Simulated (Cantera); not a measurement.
A Cantera script and what it prints.

```python
import numpy as np
import cantera as ct

gas_names = """
    C2F4 CF3 Pb CCL4
""".split()
cond_names = """
    PbCL2(s) PbCL2(L)
""".split()


# ... load() reads the species with a 1 bar reference pressure and builds the phases ...
species = {s.name: s for s in load("nasa_gas.yaml", gas_names) + load("nasa_condensed.yaml", cond_names)}
# Each term lists the table entries of one substance; the one whose range holds T is used.
reactions = {
    '3 C2F4(g) + 4 PbCl2 = 4 CF3(g) + 4 Pb(g) + 2 CCl4(g)':
        [(-3, ['C2F4']), (-4, ['PbCL2(s)', 'PbCL2(L)']), (4, ['CF3']), (4, ['Pb']), (2, ['CCL4'])],
}


def pick(names, T):
    return next(species[n] for n in names if species[n].thermo.min_temp <= T <= species[n].thermo.max_temp)


results = []
for label, terms in reactions.items():
    print(label)
    print("     T/K   dH/kJ  dS/(J/K)   dG/kJ   log10 K")
    for T in [300, 1075, 1175, 1275, 1375, 1475]:
        used = [(nu, pick(names, T)) for nu, names in terms]
        dH = sum(nu * s.thermo.h(T) for nu, s in used) / 1e6
        dS = sum(nu * s.thermo.s(T) for nu, s in used) / 1e3
        dG = dH - T * dS / 1e3
        logK = -dG * 1e6 / (ct.gas_constant * T * np.log(10))
        results.append((label, T, dH, dS, dG, logK, [s.name for _, s in used]))
        print(f"{T:8g} {dH:8.1f} {dS:8.1f} {dG:8.1f} {logK:8.2f}")
```

Output:

```
3 C2F4(g) + 4 PbCl2 = 4 CF3(g) + 4 Pb(g) + 2 CCl4(g)
     T/K   dH/kJ  dS/(J/K)   dG/kJ   log10 K
     300   2121.2    937.4   1840.0  -320.37
    1075   1918.9    654.2   1215.6   -59.07
    1175   1897.9    635.5   1151.2   -51.17
    1275   1876.8    618.3   1088.5   -44.59
    1375   1855.8    602.4   1027.5   -39.03
    1475   1835.0    587.8    968.0   -34.28
```

Cantera with NASA thermochemical tables; ideal gases at 1 bar, condensed phases pure. The tables' values for C2F4 are old estimates. Condensed species are held in their standard states even where they would react or evaporate.
